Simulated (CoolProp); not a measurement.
The fluid at 293.15 K and 0.00483 MPa (gas) is heated at constant pressure to 354.9 K. The same conditions are run with several fluids, on thermodynamics alone (safety and materials aside).

Values from CoolProp's reference Helmholtz-energy equation of state of each fluid (1,2-dichloroethane: Thol 2015; 1-butene: Lemmon 2005; R123: Younglove 1994; R404A: Lemmon 2003; the fluoroketone C6F12O (FK-5-1-12): McLinden 2015). Blends and air are pseudo-pure fits.

Task: Rank 1,2-dichloroethane, 1-butene, R123, R404A, the fluoroketone C6F12O (FK-5-1-12) by heat (kJ/kg), highest first.

Result: 1-butene (100.0), R404A (56.2), the fluoroketone C6F12O (FK-5-1-12) (54.5), 1,2-dichloroethane (52.6), R123 (43.4)

| fluid | final density (kg/m³) |
|---|---|
| 1,2-dichloroethane | 0.162 |
| 1-butene | 0.0919 |
| R123 | 0.251 |
| R404A | 0.160 |
| the fluoroketone C6F12O (FK-5-1-12) | 0.518 |
